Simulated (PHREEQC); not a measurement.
Part of a PHREEQC output (ion-association model, wateq4f.dat) (species under 1e-09 mol/kgw left out):

```
Initial solution 1.

-----------------------------Solution composition------------------------------

	Elements           Molality       Moles

	B                 1.850e-01   1.850e-01
	Cu(2)             6.000e-02   6.000e-02
	F                 4.800e-01   4.800e-01
	S(6)              2.700e-02   2.700e-02

----------------------------Description of solution----------------------------

                                       pH  =   1.453      Charge balance
                                       pe  =   4.000
                        Activity of water  =   0.995
                 Ionic strength (mol/kgw)  =   2.093e-01
                       Mass of water (kg)  =   1.000e+00
                 Total alkalinity (eq/kg)  =  -4.140e-01
                       Temperature (°C)  =  25.00
                  Electrical balance (eq)  =   9.831e-11
 Percent error, 100*(Cat-|An|)/(Cat+|An|)  =   0.00
                               Iterations  =  11
                                  Total H  = 1.112755e+02
                                  Total O  = 5.581623e+01

----------------------------Distribution of species----------------------------

                                               Log       Log       Log    mole V
   Species          Molality    Activity  Molality  Activity     Gamma  cm³/mol

   H+              4.432e-02   3.527e-02    -1.353    -1.453    -0.099      0.00
   H2O             5.551e+01   9.947e-01     1.744    -0.002     0.000     18.07
B             1.850e-01
   BF4-            1.123e-01   7.597e-02    -0.950    -1.119    -0.170     (0)
   H3BO3           6.377e-02   6.692e-02    -1.195    -1.174     0.021     (0)
   BF3OH-          7.228e-03   4.891e-03    -2.141    -2.311    -0.170     (0)
   BF2(OH)2-       1.729e-03   1.170e-03    -2.762    -2.932    -0.170     (0)
   BF(OH)3-        4.233e-06   2.864e-06    -5.373    -5.543    -0.170     (0)
   H2BO3-          1.613e-09   1.092e-09    -8.792    -8.962    -0.170     (0)
Cu(2)         6.000e-02
   Cu+2            5.224e-02   1.687e-02    -1.282    -1.773    -0.491     (0)
   CuSO4           7.718e-03   8.099e-03    -2.112    -2.092     0.021     (0)
   CuF+            4.433e-05   3.301e-05    -4.353    -4.481    -0.128     (0)
   CuOH+           6.655e-09   4.758e-09    -8.177    -8.323    -0.146     (0)
F             4.800e-01
   BF4-            1.123e-01   7.597e-02    -0.950    -1.119    -0.170     (0)
   BF3OH-          7.228e-03   4.891e-03    -2.141    -2.311    -0.170     (0)
   HF              5.420e-03   5.687e-03    -2.266    -2.245     0.021     (0)
   BF2(OH)2-       1.729e-03   1.170e-03    -2.762    -2.932    -0.170     (0)
   F-              1.529e-04   1.075e-04    -3.816    -3.969    -0.153     (0)
   H2F2            8.033e-05   8.429e-05    -4.095    -4.074     0.021     (0)
   CuF+            4.433e-05   3.301e-05    -4.353    -4.481    -0.128     (0)
   BF(OH)3-        4.233e-06   2.864e-06    -5.373    -5.543    -0.170     (0)
   HF2-            3.336e-06   2.346e-06    -5.477    -5.630    -0.153     (0)
S(6)          2.700e-02
   HSO4-           1.111e-02   8.062e-03    -1.954    -2.094    -0.139     (0)
   SO4-2           8.174e-03   2.351e-03    -2.088    -2.629    -0.541     (0)
   CuSO4           7.718e-03   8.099e-03    -2.112    -2.092     0.021     (0)

------------------------------Saturation indices-------------------------------

  Phase               SI** log IAP   log K(298 K,   1 atm)

  Antlerite       -10.44     -2.15    8.29  Cu3(OH)4SO4
  Brochantite     -16.36     -1.02   15.34  Cu4(OH)6SO4
  Chalcanthite     -1.77     -4.41   -2.64  CuSO4:5H2O
  Cu(OH)2          -7.51      1.13    8.64  Cu(OH)2
  CuF2             -9.09     -9.71   -0.62  CuF2
  CuF2:2H2O        -5.16     -9.71   -4.55  CuF2:2H2O
  CuOCuSO4        -14.80     -3.27   11.53  CuO:CuSO4
  CuSO4            -7.41     -4.40    3.01  CuSO4
  H2(g)           -10.91    -14.06   -3.15  H2
  H2O(g)           -1.51     -0.00    1.51  H2O
  Langite         -17.81     -1.02   16.79  Cu4(OH)6SO4:H2O
  O2(g)           -61.38    -64.27   -2.89  O2
  Tenorite         -6.49      1.13    7.62  CuO

**For a gas, SI = log10(fugacity). Fugacity = pressure * phi / 1 atm.
  For ideal gases, phi = 1.
```

Question: What share of the B does its main species hold, and what mean charge does dissolved B carry?

Answer: BF4- holds 61 % of the B; over all its species the charge per B is -0.66.

This is a speciation only: nothing precipitates in the calculation. Complexes and solids missing from the database can't appear. Real BF4- forms and hydrolyses slowly; the run takes it at equilibrium. Rows of some solids may be left out of the saturation table. The pe isn't typed and stays at its default of 4, so the indices of metals, sulfur and redox gases mean little.
